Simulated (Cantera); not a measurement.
C2H6 + O2 + N2 (carbon deposition, reforming and gasification)

A closed system holds: 1 mol C2H6, 0.46 mol O2, 0.86 mol N2, at 900 K and 3.90 mbar.

These are equilibrium values from Cantera (NASA tables, ideal gas, pure condensed phases), not measurements of a reactor. Candidate condensed phases: C, C6H6, C7H8, C8H18, H2O; 136 gas species. Rates play no part.

- x(H2) = 0.627
- x(CO) = 0.190
- x(N2) = 0.180
- x(H2O) = 0.00113
- x(CO2) = 0.000788
- x(CH4) = 0.000479
- n(C(graphite)) = 1.09 mol
- gas amount = 4.769 mol
